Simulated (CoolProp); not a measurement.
A single-stage vapour-compression cycle with the fluid: evaporating at 304.15 K (dew point), condensing at 324.15 K (bubble point), superheat 10 K, subcooling 5 K, compressor efficiency 0.8, no pressure losses. The same conditions are run with several fluids, on thermodynamics alone (safety and materials aside).

Model: reference Helmholtz-energy equation of state of each fluid (n-perfluoropentane: Gao 2022; diethyl ether: Thol 2014; ethanol: Schroeder 2014; fluoroethane (R161): Wu 2012; n-butane: Bücker 2006; R141b: Lemmon 2006), in CoolProp.

```
fluid                cooling COP  pressure ratio  discharge temperature (K)  refrigerating effect (kJ/kg)  volumetric capacity (kJ/m³)
-------------------  -----------  --------------  -------------------------  ----------------------------  ---------------------------
n-perfluoropentane          11.5            1.95                      324.4                          82.4                         1030
diethyl ether               11.8            1.97                      333.1                           343                          904
ethanol                     11.6            2.79                      364.1                           891                          175
fluoroethane (R161)         10.9            1.63                      343.5                           309                         7360
n-butane                    11.6            1.74                      333.8                           336                         2360
R141b                       11.8            1.93                      338.9                           214                          966
```
